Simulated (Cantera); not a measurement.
A closed system holds: 1 mol CHF₃, 0.14 mol Si, equilibrated at 140 Pa.

Cantera equilibrium calculation (NASA polynomials, part measured and part estimated; ideal gas, pure solids and liquids). Candidate condensed phases: C, C₆H₆, C₇H₈, C₈H₁₈, Si, SiC; 113 gas species. Gases not in the tables: C₂F₆ and larger saturated fluorocarbons. Kinetics and transport are ignored. All values below are at 1500 °C.

Base state: HF 0.656, CF₄ 0.225, SiF₄ 0.0919, CF₂ 0.0168, F 0.00937, CF₃ 0.000865, CF 1.22e-5 (mole fractions); condensed: C(graphite).

Problem. What changes in the equilibrium state with this change: pressure from 140 Pa to 100000 Pa?

Solution. 
```json
[
 {"species": "HF", "before": "0.656", "after": "0.666"},
 {"species": "CF₄", "before": "0.225", "after": "0.239"},
 {"species": "SiF₄", "before": "0.0919", "after": "0.0933"},
 {"species": "CF₂", "before": "0.0168", "after": "0.000650"},
 {"species": "F", "before": "0.00937", "after": "6.89e-5"},
 {"species": "CF", "before": "1.22e-5", "after": "8.96e-8"},
 {"species": "CHF₃", "before": "8.79e-7", "after": "2.46e-5"},
 {"species": "CF₃", "before": "0.000865", "after": "0.000175"},
 {"species": "C(graphite), mol", "before": "0.630", "after": "0.639"}
]
```
